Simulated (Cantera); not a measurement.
An adiabatic, constant-pressure homogeneous reactor starts with 11.7 % CH3OH, 18.5 % O2, 69.7 % N2, equivalence ratio 0.95, at 1648 K and 18800 Torr.

Computed with Cantera and GRI-Mech 3.0 (53 species, 325 reactions). GRI-Mech 3.0 was tuned for natural gas; its chemistry of methanol as a main component is partial and can be far from experiment. The pressure lies above the range GRI-Mech 3.0 was tuned for (to about 10 atm).

**Question.** Predict: time of steepest temperature rise; temperature at 0.700 s; equilibrium temperature; x(O2) at 0.700 s; x(CH2O) at 0.700 s; x(NO2) at 0.700 s; x(H2O2) at 0.700 s.

**Answer.** 
```json
{
 "time_of_steepest_temperature_rise": "4.68 µs",
 "temperature at 0.700 s": "2976 K",
 "equilibrium_temperature": "2976 K",
 "x(O2) at 0.700 s": "0.0194 (gas-phase equilibrium 0.0194)",
 "x(CH2O) at 0.700 s": "3.82e-9 (gas-phase equilibrium 3.82e-9)",
 "x(NO2) at 0.700 s": "1.13e-5 (gas-phase equilibrium 1.13e-5)",
 "x(H2O2) at 0.700 s": "2.25e-6 (gas-phase equilibrium 2.25e-6)"
}
```
